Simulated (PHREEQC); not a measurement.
Na2CO3 is added in steps, without added water, to 1 kg of water holding 2.9 mmol/kgw NH4HF2, 0.067 mmol/kgw (NH4)2SiF6 and 4.4 mmol/kgw HCl, at 25 °C. Oxygen alone is held at its pressure in air (log pO2 = -0.68). The system is closed to CO2. Only these solids could form: SiO2(a), Halite, Nahcolite, Natron.

Base run: PHREEQC, ion-association model, wateq4f.dat. Each further column changes one thing. The table gives pH.

```csv
Na2CO3 added (mol),base,0.0018 mol/kgw H2SO4 added,HCl from 0.0044 to 0.00088 mol/kgw,HCl left out,no solid may form
0,2.59,2.31,3.13,3.31,2.59
0.0003875,2.69,2.36,3.29,[?],2.69
0.000775,2.79,[?],3.47,3.75,2.79
0.001162,2.91,2.49,3.71,4.09,2.91
0.00155,3.04,2.57,[?],4.89,3.04
0.001937,3.19,2.65,4.65,6.08,3.19
0.002325,3.36,2.75,5.87,6.55,3.36
0.002713,3.56,2.86,[?],[?],3.56
0.0031,3.83,2.97,[?],[?],3.83
```

What belongs in the gaps?


- 0.0003875, HCl left out: 3.50
- 0.000775, 0.0018 mol/kgw H2SO4 added: 2.42
- 0.00155, HCl from 0.0044 to 0.00088 mol/kgw: 4.03
- 0.002713, HCl from 0.0044 to 0.00088 mol/kgw: 6.32
- 0.002713, HCl left out: 6.99
- 0.0031, HCl from 0.0044 to 0.00088 mol/kgw: 6.66
- 0.0031, HCl left out: 7.63

SiF6-2 is the database's only silicon fluoride. Solids allowed in the column '0.0018 mol/kgw H2SO4 added': SiO2(a), Halite, Mirabilite, Nahcolite, Natron. Solids allowed in the column 'HCl left out': SiO2(a), Nahcolite, Natron.
